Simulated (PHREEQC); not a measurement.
PHREEQC input (ion-association model, phreeqc.dat):

```
SOLUTION 1
  temp 74
  units mol/kgw
  pH 7 charge
  F 0.014
  N(-3) 0.092
END
```

Output:

```
Initial solution 1.

-----------------------------Solution composition------------------------------

	Elements           Molality       Moles

	F                 1.400e-02   1.400e-02
	N(-3)             9.200e-02   9.200e-02

----------------------------Description of solution----------------------------

                                       pH  =   8.765      Charge balance
                                       pe  =   4.000
    Specific Conductance (µS/cm,  74°C)  = 3920
                        Density (g/cm³)  =   0.97521
                               Volume (L)  =   1.02732
                        Activity of water  =   0.998
                 Ionic strength (mol/kgw)  =   1.413e-02
                       Mass of water (kg)  =   1.000e+00
                 Total alkalinity (eq/kg)  =   7.800e-02
                       Temperature (°C)  =  74.00
                  Electrical balance (eq)  =  -1.190e-12
 Percent error, 100*(Cat-|An|)/(Cat+|An|)  =  -0.00
                               Iterations  =   8
                                  Total H  = 1.113027e+02
                                  Total O  = 5.550635e+01

----------------------------Distribution of species----------------------------

                                               Log       Log       Log    mole V
   Species          Molality    Activity  Molality  Activity     Gamma  cm³/mol

   OH-             1.303e-04   1.139e-04    -3.885    -3.944    -0.059     -4.25
   H+              1.923e-09   1.717e-09    -8.716    -8.765    -0.049      0.00
   H2O             5.551e+01   9.982e-01     1.744    -0.001     0.000     18.47
F             1.400e-02
   F-              1.400e-02   1.223e-02    -1.854    -1.913    -0.059     -2.24
   HF              8.190e-08   8.217e-08    -7.087    -7.085     0.001     13.81
   HF2-            4.986e-09   4.368e-09    -8.302    -8.360    -0.057     22.54
H(0)          2.736e-29
   H2              1.368e-29   1.373e-29   -28.864   -28.862     0.001     28.58
N(-3)         9.200e-02
   NH3             7.787e-02   7.812e-02    -1.109    -1.107     0.001     24.53
   NH4+            1.413e-02   1.228e-02    -1.850    -1.911    -0.061     18.14
O(0)          1.676e-21
   O2              8.382e-22   8.410e-22   -21.077   -21.075     0.001     32.95

------------------------------Saturation indices-------------------------------

  Phase               SI** log IAP   log K(347 K,   1 atm)

  H2(g)           -25.73    -28.86   -3.13  H2
  H2O(g)           -0.44     -0.00    0.44  H2O
  NH3(g)           -2.05     -1.11    0.94  NH3
  O2(g)           -17.98    -21.08   -3.10  O2

**For a gas, SI = log10(fugacity). Fugacity = pressure * phi / 1 atm.
  For ideal gases, phi = 1.
```

This is a speciation only: nothing precipitates in the calculation. Away from 25 °C the constants follow the database's enthalpies or fits; those with neither stay at their 25 °C values. Rows of some solids may be left out of the saturation table. The pe isn't typed and stays at its default of 4, so the indices of metals, sulfur and redox gases mean little. Solids whose constants lack an enthalpy keep their 25 °C log K in the table.
